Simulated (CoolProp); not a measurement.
A single-stage vapour-compression cycle with the fluid: evaporating at 265.15 K (dew point), condensing at 329.15 K (bubble point), superheat 10 K, subcooling 8 K, compressor efficiency 0.9, no pressure losses. The same conditions are run with several fluids, on thermodynamics alone (safety and materials aside).

Model: reference Helmholtz-energy equation of state of each fluid (CF3OCH3 (HFE-143m): Akasaka 2012; vinyl chloride: Thol 2022; isobutane: Bücker 2006; R152A: Outcalt 1996; R134a: Tillner-Roth 1994; R124: de Vries 1995), in CoolProp.

Problem. Rank CF3OCH3 (HFE-143m), vinyl chloride, isobutane, R152A, R134a, R124 by cooling COP, highest first.

Solution. vinyl chloride (3.09), R152A (2.94), isobutane (2.90), R124 (2.87), R134a (2.81), CF3OCH3 (HFE-143m) (2.79)

```csv
fluid,pressure ratio,discharge temperature (K),refrigerating effect (kJ/kg),volumetric capacity (kJ/m³)
CF3OCH3 (HFE-143m),6.80,343.7,131,1170
vinyl chloride,7.07,381.8,273,987
isobutane,6.76,336.2,243,752
R152A,6.96,363.7,226,1360
R134a,7.04,349.5,134,1380
R124,7.57,339.5,108,802
```
